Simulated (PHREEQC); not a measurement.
0.1 mol of Celestite (SrSO4) is brought to equilibrium with 1 kg of water holding 0.03 mol NaCl, at 20 °C, the pH being set by adding NaOH or HCl. Oxygen alone is held at its pressure in air (log pO2 = -0.68). No CO2 enters from the air. Solids allowed: Celestite. Others were left out.

Model: ion-association model, phreeqc.dat, run in PHREEQC.

```json
[
 {"pH": "5", "dissolved Sr (mol/kgw)": "0.00100", "dissolved S (mol/kgw)": "0.00100", "SrOH+ (mol/kgw)": "3.06e-12", "NaSO4- (mol/kgw)": "6.68e-5"},
 {"pH": "5.5", "dissolved Sr (mol/kgw)": "0.00100", "dissolved S (mol/kgw)": "0.00100", "SrOH+ (mol/kgw)": "9.67e-12", "NaSO4- (mol/kgw)": "6.68e-5"},
 {"pH": "6", "dissolved Sr (mol/kgw)": "0.00100", "dissolved S (mol/kgw)": "0.00100", "SrOH+ (mol/kgw)": "…", "NaSO4- (mol/kgw)": "6.68e-5"},
 {"pH": "6.5", "dissolved Sr (mol/kgw)": "0.00100", "dissolved S (mol/kgw)": "0.00100", "SrOH+ (mol/kgw)": "9.67e-11", "NaSO4- (mol/kgw)": "6.68e-5"},
 {"pH": "7", "dissolved Sr (mol/kgw)": "0.00100", "dissolved S (mol/kgw)": "0.00100", "SrOH+ (mol/kgw)": "3.06e-10", "NaSO4- (mol/kgw)": "6.68e-5"},
 {"pH": "7.5", "dissolved Sr (mol/kgw)": "0.00100", "dissolved S (mol/kgw)": "0.00100", "SrOH+ (mol/kgw)": "9.67e-10", "NaSO4- (mol/kgw)": "6.68e-5"},
 {"pH": "8", "dissolved Sr (mol/kgw)": "0.00100", "dissolved S (mol/kgw)": "0.00100", "SrOH+ (mol/kgw)": "…", "NaSO4- (mol/kgw)": "6.68e-5"},
 {"pH": "8.5", "dissolved Sr (mol/kgw)": "0.00100", "dissolved S (mol/kgw)": "0.00100", "SrOH+ (mol/kgw)": "…", "NaSO4- (mol/kgw)": "6.68e-5"},
 {"pH": "9", "dissolved Sr (mol/kgw)": "0.00100", "dissolved S (mol/kgw)": "0.00100", "SrOH+ (mol/kgw)": "…", "NaSO4- (mol/kgw)": "6.68e-5"},
 {"pH": "9.5", "dissolved Sr (mol/kgw)": "0.00100", "dissolved S (mol/kgw)": "0.00100", "SrOH+ (mol/kgw)": "9.67e-8", "NaSO4- (mol/kgw)": "…"},
 {"pH": "10", "dissolved Sr (mol/kgw)": "0.00100", "dissolved S (mol/kgw)": "0.00100", "SrOH+ (mol/kgw)": "3.06e-7", "NaSO4- (mol/kgw)": "…"},
 {"pH": "10.5", "dissolved Sr (mol/kgw)": "0.00101", "dissolved S (mol/kgw)": "0.00101", "SrOH+ (mol/kgw)": "9.67e-7", "NaSO4- (mol/kgw)": "6.74e-5"},
 {"pH": "11", "dissolved Sr (mol/kgw)": "0.00101", "dissolved S (mol/kgw)": "0.00101", "SrOH+ (mol/kgw)": "3.06e-6", "NaSO4- (mol/kgw)": "6.87e-5"},
 {"pH": "11.5", "dissolved Sr (mol/kgw)": "0.00103", "dissolved S (mol/kgw)": "0.00103", "SrOH+ (mol/kgw)": "9.70e-6", "NaSO4- (mol/kgw)": "7.27e-5"},
 {"pH": "12", "dissolved Sr (mol/kgw)": "0.00108", "dissolved S (mol/kgw)": "0.00108", "SrOH+ (mol/kgw)": "…", "NaSO4- (mol/kgw)": "8.58e-5"},
 {"pH": "12.5", "dissolved Sr (mol/kgw)": "0.00124", "dissolved S (mol/kgw)": "0.00124", "SrOH+ (mol/kgw)": "…", "NaSO4- (mol/kgw)": "0.000129"},
 {"pH": "13", "dissolved Sr (mol/kgw)": "0.00170", "dissolved S (mol/kgw)": "0.00170", "SrOH+ (mol/kgw)": "0.000326", "NaSO4- (mol/kgw)": "0.000280"}
]
```

**Question.** Fill in the missing entries.

**Answer.** 
- 6, SrOH+ (mol/kgw): 3.06e-11
- 8, SrOH+ (mol/kgw): 3.06e-9
- 8.5, SrOH+ (mol/kgw): 9.67e-9
- 9, SrOH+ (mol/kgw): 3.06e-8
- 9.5, NaSO4- (mol/kgw): 6.69e-5
- 10, NaSO4- (mol/kgw): 6.70e-5
- 12, SrOH+ (mol/kgw): 3.08e-5
- 12.5, SrOH+ (mol/kgw): 9.91e-5
